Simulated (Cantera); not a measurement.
Cantera run:

```python
import numpy as np
import cantera as ct

gas_names = """
    NF3 F2
""".split()
cond_names = """
    B(b) B(L) BN(s)
""".split()


def load(file, names, dense=False):
    # The tables refer to 1 bar. Condensed volumes are neglected.
    table = {s.name: s for s in ct.Species.list_from_file(file)}
    out = []
    for n in names:
        d = dict(table[n].input_data)
        d["thermo"] = dict(d["thermo"], **{"reference-pressure": 1e5})
        if dense:
            d["equation-of-state"] = {"model": "constant-volume", "density": "1e6 g/cm^3"}
        out.append(ct.Species.from_dict(d))
    return out


species = {s.name: s for s in load("nasa_gas.yaml", gas_names) + load("nasa_condensed.yaml", cond_names)}
# Each term lists the table entries of one substance; the one whose range holds T is used.
reactions = {
    '2 NF3(g) + 2 B = 3 F2(g) + 2 BN':
        [(-2, ['NF3']), (-2, ['B(b)', 'B(L)']), (3, ['F2']), (2, ['BN(s)'])],
}


def pick(names, T):
    return next(species[n] for n in names if species[n].thermo.min_temp <= T <= species[n].thermo.max_temp)


results = []
for label, terms in reactions.items():
    print(label)
    print("     T/K   dH/kJ  dS/(J/K)   dG/kJ   log10 K")
    for T in [873, 973, 1073, 1173, 1273, 1373, 1473, 1573, 1673]:
        used = [(nu, pick(names, T)) for nu, names in terms]
        dH = sum(nu * s.thermo.h(T) for nu, s in used) / 1e6
        dS = sum(nu * s.thermo.s(T) for nu, s in used) / 1e3
        dG = dH - T * dS / 1e3
        logK = -dG * 1e6 / (ct.gas_constant * T * np.log(10))
        results.append((label, T, dH, dS, dG, logK, [s.name for _, s in used]))
        print(f"{T:8g} {dH:8.1f} {dS:8.1f} {dG:8.1f} {logK:8.2f}")
```

It prints:

```
2 NF3(g) + 2 B = 3 F2(g) + 2 BN
     T/K   dH/kJ  dS/(J/K)   dG/kJ   log10 K
     873   -243.1     97.2   -328.0    19.62
     973   -244.3     95.9   -337.6    18.12
    1073   -245.3     94.9   -347.2    16.90
    1173   -246.3     94.0   -356.6    15.88
    1273   -247.4     93.2   -366.0    15.02
    1373   -248.4     92.4   -375.2    14.28
    1473   -249.5     91.6   -384.4    13.63
    1573   -250.6     90.9   -393.6    13.07
    1673   -251.8     90.2   -402.6    12.57
```

Cantera with NASA thermochemical tables; ideal gases at 1 bar, condensed phases pure. Condensed species are held in their standard states even where they would react or evaporate.
